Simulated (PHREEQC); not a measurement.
PHREEQC input (ion-association model, phreeqc.dat):

```
SOLUTION 1
  temp 25
  units mmol/kgw
  pH 7 charge
  Cl 79.2
  Mg 39
  C(4) 9.8
  Na 9.8
  K 1.2
END
```

Output (species under 1e-10 mol/kgw left out):

```
Initial solution 1.

-----------------------------Solution composition------------------------------

	Elements           Molality       Moles

	C(4)              9.800e-03   9.800e-03
	Cl                7.920e-02   7.920e-02
	K                 1.200e-03   1.200e-03
	Mg                3.900e-02   3.900e-02
	Na                9.800e-03   9.800e-03

----------------------------Description of solution----------------------------

                                       pH  =   7.725      Charge balance
                                       pe  =   4.000
    Specific Conductance (µS/cm,  25°C)  = 8403
                        Density (g/cm³)  =   1.00077
                               Volume (L)  =   1.00385
                        Activity of water  =   0.998
                 Ionic strength (mol/kgw)  =   1.247e-01
                       Mass of water (kg)  =   1.000e+00
                 Total alkalinity (eq/kg)  =   9.800e-03
                       Total CO2 (mol/kg)  =   9.800e-03
                       Temperature (°C)  =  25.00
                  Electrical balance (eq)  =   6.214e-16
 Percent error, 100*(Cat-|An|)/(Cat+|An|)  =   0.00
                               Iterations  =   9
                                  Total H  = 1.110217e+02
                                  Total O  = 5.553537e+01

----------------------------Distribution of species----------------------------

                                               Log       Log       Log    mole V
   Species          Molality    Activity  Molality  Activity     Gamma  cm³/mol

   OH-             7.197e-07   5.359e-07    -6.143    -6.271    -0.128     -3.67
   H+              2.308e-08   1.884e-08    -7.637    -7.725    -0.088      0.00
   H2O             5.551e+01   9.977e-01     1.744    -0.001     0.000     18.07
C(4)          9.800e-03
   HCO3-           7.904e-03   6.125e-03    -2.102    -2.213    -0.111     25.27
   MgHCO3+         1.370e-03   1.032e-03    -2.863    -2.986    -0.123      5.68
   CO2             2.528e-04   2.601e-04    -3.597    -3.585     0.012     34.43
   MgCO3           2.035e-04   2.094e-04    -3.691    -3.679     0.012    -17.09
   CO3-2           4.226e-05   1.524e-05    -4.374    -4.817    -0.443     -4.00
   NaHCO3          2.527e-05   2.601e-05    -4.597    -4.585     0.012      1.80
   NaCO3-          2.786e-06   2.143e-06    -5.555    -5.669    -0.114     -0.14
   (CO2)2          1.207e-09   1.242e-09    -8.918    -8.906     0.012     68.87
Cl            7.920e-02
   Cl-             7.920e-02   5.945e-02    -1.101    -1.226    -0.125     18.37
K             1.200e-03
   K+              1.200e-03   8.974e-04    -2.921    -3.047    -0.126      9.27
Mg            3.900e-02
   Mg+2            3.742e-02   1.440e-02    -1.427    -1.842    -0.415    -21.07
   MgHCO3+         1.370e-03   1.032e-03    -2.863    -2.986    -0.123      5.68
   MgCO3           2.035e-04   2.094e-04    -3.691    -3.679     0.012    -17.09
   MgOH+           3.506e-06   2.768e-06    -5.455    -5.558    -0.103     (0)
Na            9.800e-03
   Na+             9.772e-03   7.550e-03    -2.010    -2.122    -0.112     -1.05
   NaHCO3          2.527e-05   2.601e-05    -4.597    -4.585     0.012      1.80
   NaCO3-          2.786e-06   2.143e-06    -5.555    -5.669    -0.114     -0.14

------------------------------Saturation indices-------------------------------

  Phase               SI** log IAP   log K(298 K,   1 atm)

  CO2(g)           -2.12     -3.58   -1.47  CO2
  H2(g)           -23.50    -26.60   -3.10  H2
  H2O(g)           -1.50     -0.00    1.50  H2O
  Halite           -4.92     -3.35    1.57  NaCl
  O2(g)           -36.29    -39.18   -2.89  O2
  Sylvite          -5.17     -4.27    0.90  KCl

**For a gas, SI = log10(fugacity). Fugacity = pressure * phi / 1 atm.
  For ideal gases, phi = 1.
```

Precipitation was switched off in this run. Rows of some solids may be left out of the saturation table. The pe isn't typed and stays at its default of 4, so the indices of metals, sulfur and redox gases mean little.
